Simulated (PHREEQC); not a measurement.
PHREEQC input (ion-association model, wateq4f.dat):

```
SOLUTION 1
  temp 25
  units mol/kgw
  pH 7 charge
  S(-2) 0.0019
  N(-3) 0.0019
  Na 0.022
END
```

Output (species under 1e-08 mol/kgw left out):

```
Initial solution 1.

-----------------------------Solution composition------------------------------

	Elements           Molality       Moles

	N(-3)             1.900e-03   1.900e-03
	Na                2.200e-02   2.200e-02
	S(-2)             1.900e-03   1.900e-03

----------------------------Description of solution----------------------------

                                       pH  =  12.228      Charge balance
                                       pe  =   4.000
                        Activity of water  =   0.999
                 Ionic strength (mol/kgw)  =   2.245e-02
                       Mass of water (kg)  =   1.000e+00
                 Total alkalinity (eq/kg)  =   2.390e-02
                       Temperature (°C)  =  25.00
                  Electrical balance (eq)  =  -4.012e-18
 Percent error, 100*(Cat-|An|)/(Cat+|An|)  =  -0.00
                               Iterations  =   9
                                  Total H  = 1.110392e+02
                                  Total O  = 5.552587e+01

----------------------------Distribution of species----------------------------

                                               Log       Log       Log    mole V
   Species          Molality    Activity  Molality  Activity     Gamma  cm³/mol

   OH-             1.965e-02   1.691e-02    -1.707    -1.772    -0.065     (0)
   H2O             5.551e+01   9.992e-01     1.744    -0.000     0.000     18.07
N(-3)         1.900e-03
   NH3             1.898e-03   1.898e-03    -2.722    -2.722     0.000     (0)
   NH4+            2.277e-06   1.969e-06    -5.643    -5.706    -0.063     (0)
Na            2.200e-02
   Na+             2.200e-02   1.907e-02    -1.658    -1.720    -0.062     (0)
S(-2)         1.900e-03
   HS-             1.451e-03   1.249e-03    -2.838    -2.903    -0.065     (0)
   S-2             4.487e-04   2.551e-04    -3.348    -3.593    -0.245     (0)

------------------------------Saturation indices-------------------------------

  Phase               SI** log IAP   log K(298 K,   1 atm)

  H2(g)           -32.46    -35.61   -3.15  H2
  H2O(g)           -1.51     -0.00    1.51  H2O
  H2S(g)           -7.19     -8.19   -1.00  H2S
  NH3(g)           -4.49     -2.72    1.77  NH3
  O2(g)           -18.28    -21.17   -2.89  O2
  Sulfur           19.43      4.41  -15.03  S

**For a gas, SI = log10(fugacity). Fugacity = pressure * phi / 1 atm.
  For ideal gases, phi = 1.
```

This is a speciation only: nothing precipitates in the calculation. The database's pK near 12.9 for HS-/S-2 is now thought far too low, so its S-2 is overstated. The polysulfide entries of wateq4f.dat were taken out for this run. Rows of some solids may be left out of the saturation table. The pe isn't typed and stays at its default of 4, so the indices of metals, sulfur and redox gases mean little.
